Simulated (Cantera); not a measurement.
An adiabatic, constant-pressure homogeneous reactor starts with C2H4 : O2 : N2 = 1 : 4.17 : 15.7 (molar parts), at 1275 K and 0.375 atm. Integrator tolerance rtol = 1e-08.

Cantera simulation using GRI-Mech 3.0 (53 species, 325 reactions); the numbers are that mechanism's predictions, not measurements. GRI-Mech 3.0 was tuned for natural gas; its chemistry of ethylene as a main component is partial and can be far from experiment.

Q: What does this change do: initial temperature 1275 to 1750 K?

A: 
```json
[
 {"quantity": "time of steepest temperature rise", "before": "0.292 ms", "after": "41.3 µs"},
 {"quantity": "temperature at 8.00 s", "before": "2539 K", "after": "2712 K"},
 {"quantity": "equilibrium temperature", "before": "2539 K", "after": "2712 K"},
 {"quantity": "x(C2H4) at 8.00 s", "before": "<1e-12 (gas-phase equilibrium <1e-12)", "after": "<1e-12 (gas-phase equilibrium <1e-12)"},
 {"quantity": "x(O2) at 8.00 s", "before": "0.0559 (gas-phase equilibrium 0.0559)", "after": "0.0577 (gas-phase equilibrium 0.0577)"},
 {"quantity": "x(H) at 8.00 s", "before": "0.00308 (gas-phase equilibrium 0.00308)", "after": "0.00831 (gas-phase equilibrium 0.00831)"},
 {"quantity": "x(HO2) at 8.00 s", "before": "4.14e-6 (gas-phase equilibrium 4.14e-6)", "after": "5.93e-6 (gas-phase equilibrium 5.93e-6)"},
 {"quantity": "x(HCO) at 8.00 s", "before": "3.50e-9 (gas-phase equilibrium 3.50e-9)", "after": "1.27e-8 (gas-phase equilibrium 1.27e-8)"}
]
```

Q: What does this change do: 0.5 parts H2 added?

A: 
| quantity | before | after |
|---|---|---|
| time of steepest temperature rise | 0.292 ms | 0.173 ms |
| temperature at 8.00 s | 2539 K | 2578 K |
| equilibrium temperature | 2539 K | 2578 K |
| x(C2H4) at 8.00 s | <1e-12 (gas-phase equilibrium <1e-12) | <1e-12 (gas-phase equilibrium <1e-12) |
| x(O2) at 8.00 s | 0.0559 (gas-phase equilibrium 0.0559) | 0.0466 (gas-phase equilibrium 0.0466) |
| x(H) at 8.00 s | 0.00308 (gas-phase equilibrium 0.00308) | 0.00459 (gas-phase equilibrium 0.00459) |
| x(HO2) at 8.00 s | 4.14e-6 (gas-phase equilibrium 4.14e-6) | 4.38e-6 (gas-phase equilibrium 4.38e-6) |
| x(HCO) at 8.00 s | 3.50e-9 (gas-phase equilibrium 3.50e-9) | 5.99e-9 (gas-phase equilibrium 5.99e-9) |
